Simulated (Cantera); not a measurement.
An isothermal, constant-pressure homogeneous reactor starts with C₂H₄ : O₂ : N₂ = 0.0027 : 0.0055 : 1 (molar parts), at 1173 K and 0.987 atm. Integrator tolerance rtol = 1e-08.

Detailed kinetics in Cantera: GRI-Mech 3.0 (53 species, 325 reactions). GRI-Mech 3.0 was tuned for natural gas; its chemistry of ethylene as a main component is partial and can be far from experiment.

What does this change do: temperature 1173 to 1023 K?


| quantity | before | after |
|---|---|---|
| x(C₂H₄) at 3.00 s | 2.73e-7 (gas-phase equilibrium <1e-12) | 5.33e-6 (gas-phase equilibrium <1e-12) |
| x(O₂) at 3.00 s | 4.59e-6 (gas-phase equilibrium <1e-12) | 0.000204 (gas-phase equilibrium <1e-12) |
| x(HCN) at 3.00 s | 1.33e-7 (gas-phase equilibrium 3.26e-10) | 8.08e-10 (gas-phase equilibrium 4.38e-10) |
| x(N₂O) at 3.00 s | 1.95e-9 (gas-phase equilibrium <1e-12) | 8.95e-9 (gas-phase equilibrium <1e-12) |
| x(H) at 3.00 s | 1.69e-7 (gas-phase equilibrium 5.83e-9) | 3.37e-7 (gas-phase equilibrium 2.19e-10) |
| x(CO₂) at 3.00 s | 0.00155 (gas-phase equilibrium 0.00261) | 0.00112 (gas-phase equilibrium 0.00295) |

What does this change do: 0.0031 parts H2 added?


| quantity | before | after |
|---|---|---|
| x(C₂H₄) at 3.00 s | 2.73e-7 (gas-phase equilibrium <1e-12) | 5.64e-6 (gas-phase equilibrium <1e-12) |
| x(O₂) at 3.00 s | 4.59e-6 (gas-phase equilibrium <1e-12) | 1.99e-5 (gas-phase equilibrium <1e-12) |
| x(HCN) at 3.00 s | 1.33e-7 (gas-phase equilibrium 3.26e-10) | 4.49e-8 (gas-phase equilibrium 9.31e-10) |
| x(N₂O) at 3.00 s | 1.95e-9 (gas-phase equilibrium <1e-12) | 1.87e-9 (gas-phase equilibrium <1e-12) |
| x(H) at 3.00 s | 1.69e-7 (gas-phase equilibrium 5.83e-9) | 1.64e-7 (gas-phase equilibrium 8.24e-9) |
| x(CO₂) at 3.00 s | 0.00155 (gas-phase equilibrium 0.00261) | 0.000795 (gas-phase equilibrium 0.00196) |
